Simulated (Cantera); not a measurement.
An adiabatic, constant-volume homogeneous reactor starts with C2H4 : O2 : N2 = 1 : 5.88 : 26.5 (molar parts), equivalence ratio 0.51, at 1298 K and 7280 Torr.

Detailed kinetics in Cantera: GRI-Mech 3.0 (53 species, 325 reactions). GRI-Mech 3.0 was tuned for natural gas; its chemistry of ethylene as a main component is partial and can be far from experiment.

One state of this run: T (K) = 2390; P (bar) = 18.1; x C2H4 = <1e-12; x O2 = 0.0894; x H2O = 0.0534; x C2H6 = <1e-12; x H2O2 = 6.77e-7. x: mole fraction; the columns are a selection and need not sum to one.

### Question
Which value of t (s) does it belong to?
A. 0.000118
B. 5.00e-6
C. 1.10e-5
D. 2.43e-5

### Answer
A, 0.000118
